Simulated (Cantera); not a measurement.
Cantera with NASA thermochemical tables; ideal gases at 1 bar, condensed phases pure. Values are per mole of reaction as written; species without (g) are pure solids or liquids, kept so even where they would boil at 1 bar.

TiCl2 + TiCl4(g) ⇌ 2 TiCl3

| T (K) | ΔH° (kJ) | ΔS° (J/K) | ΔG° (kJ) | log10 K |
|---|---|---|---|---|
| 300 | [?] | [?] | [?] | [?] |
| 400 | -162.2 | -155.0 | -100.2 | 13.08 |
| 500 | [?] | [?] | [?] | [?] |
| 600 | [?] | [?] | [?] | [?] |
| 700 | -155.7 | -142.8 | -55.7 | 4.16 |
| 800 | -153.6 | -140.0 | -41.6 | 2.72 |
| 900 | -151.5 | -137.5 | -27.7 | 1.61 |
| 1000 | -149.4 | -135.4 | -14.1 | 0.74 |

Task: Complete the blanks.

Result: 
- 300, ΔH° (kJ): -164.8
- 300, ΔS° (J/K): -162.5
- 300, ΔG° (kJ): -116.0
- 300, log10 K: 20.20
- 500, ΔH° (kJ): -159.9
- 500, ΔS° (J/K): -149.9
- 500, ΔG° (kJ): -85.0
- 500, log10 K: 8.87
- 600, ΔH° (kJ): -157.8
- 600, ΔS° (J/K): -146.0
- 600, ΔG° (kJ): -70.2
- 600, log10 K: 6.11
